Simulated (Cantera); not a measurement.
A freely propagating, adiabatic, planar premixed flame of C2H4 : O2 : N2 = 1 : 2.31 : 8.68 (molar parts), unburnt at 548 K and 7.70 bar; mixture-averaged transport, grid criteria slope 0.08 and curve 0.16, no radiation.

Model: GRI-Mech 3.0 (53 species, 325 reactions), integrated in Cantera. GRI-Mech 3.0 was tuned for natural gas; its chemistry of ethylene as a main component is partial and can be far from experiment. Burning velocities carry a grid error of a few per cent, more on coarse grids.

**Question.** How do the results move with these cheaper or finer settings: unity-Lewis-number transport; multicomponent transport; multicomponent+Soret transport; grid criteria slope 0.5, curve 1; grid criteria slope 0.25, curve 0.5; grid criteria slope 0.03, curve 0.06?

**Answer.** 
```csv
setting,laminar burning velocity,thermal thickness,peak x(CH3),peak x(CH4),grid points
as above,161 cm/s,0.0345 mm,0.00135,0.00249,153
unity-Lewis-number transport,119 cm/s,0.0393 mm,0.00100,0.00169,149
multicomponent transport,161 cm/s,0.0350 mm,0.00135,0.00250,153
multicomponent+Soret transport,160 cm/s,0.0348 mm,0.00132,0.00236,156
"grid criteria slope 0.5, curve 1",172 cm/s,0.0402 mm,0.00132,0.00250,38
"grid criteria slope 0.25, curve 0.5",164 cm/s,0.0364 mm,0.00133,0.00247,64
"grid criteria slope 0.03, curve 0.06",160 cm/s,0.0340 mm,0.00134,0.00246,350
```
The base run took around 9 core-seconds (rough).
Unity Lewis numbers drop preferential diffusion, which matters most where H2 and H carry the flame; Soret adds thermal diffusion.
